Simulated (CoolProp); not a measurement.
A single-stage vapour-compression cycle with the fluid: evaporating at 302.15 K (dew point), condensing at 348.15 K (bubble point), superheat 8 K, subcooling 2 K, compressor efficiency 0.85, no pressure losses. The same conditions are run with several fluids, on thermodynamics alone (safety and materials aside).

Computed with CoolProp (reference Helmholtz-energy equation of state of each fluid (R22: Kamei 1995; benzene: Thol 2012; R365MFC: Lemmon 2016; trans-2-butene: Lemmon 2005; R1234ze(E): Thol 2016; R141b: Lemmon 2006)).

Q: Rank R22, benzene, R365MFC, trans-2-butene, R1234ze(E), R141b by cooling COP, highest first.

A: benzene (4.99), R141b (4.82), trans-2-butene (4.57), R365MFC (4.52), R1234ze(E) (4.00), R22 (3.90)

```csv
fluid,pressure ratio,discharge temperature (K),refrigerating effect (kJ/kg),volumetric capacity (kJ/m³)
R22,2.86,377.7,123,5780
benzene,5.68,371.3,360,167
R365MFC,4.60,348.1,139,546
trans-2-butene,3.35,357.1,282,1750
R1234ze(E),3.21,356.6,106,3010
R141b,4.08,361.4,178,758
```

The compression ends wet for: R365MFC.
